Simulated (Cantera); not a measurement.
Equilibrium for thermal oxidation and active oxidation of silicon: Si + N2O + N2

A closed system holds: 1 mol Si, a varied amount of N2O, 34 mol N2, held at 0.0210 Torr.

Method: chemical equilibrium by Gibbs-energy minimisation in Cantera with the NASA 1993 tables (ideal gas, pure condensed phases). Candidate condensed phases: Si, SiO2, Si2N2O, Si3N4; 16 gas species. Mutual solubility and eutectic melting of coexisting phases are not modelled. The tables hold silica as quartz up to 1696 K and as liquid above; real silica turns to tridymite and cristobalite and melts near 1996 K. The numbers say what is thermodynamically allowed, not how fast it happens.

**Question.** Map the stable condensed phases over T = 1473, 1523, 1573, 1623, 1673, 1723, 1773, 1823, 1873, 1923 K and n(N2O) in mol = 0.049, 0.082, 0.14, 0.23, 0.38, 0.64, 1.1, 1.8, 3.

**Answer.** 
```
T in K \ n(N2O) in mol
         0.049 0.082  0.14  0.23  0.38  0.64   1.1   1.8     3
   1923      A     A     A     A     A     A     A     A     A
   1873      A     A     A     A     A     A     A     A     A
   1823      A     A     A     A     A     A     A     B     B
   1773      A     A     A     A     A     A     B     B     B
   1723      A     A     A     A     A     A     B     B     B
   1673      C     C     C     C     C     A     B     B     B
   1623      C     C     C     C     C     C     B     B     B
   1573      C     C     C     C     C     C     B     B     B
   1523      C     C     C     C     C     C     B     B     B
   1473      D     D     D     D     D     E     B     B     B
```
A: gas only; B: SiO2; C: Si; D: Si3N4; E: Si + Si2N2O.
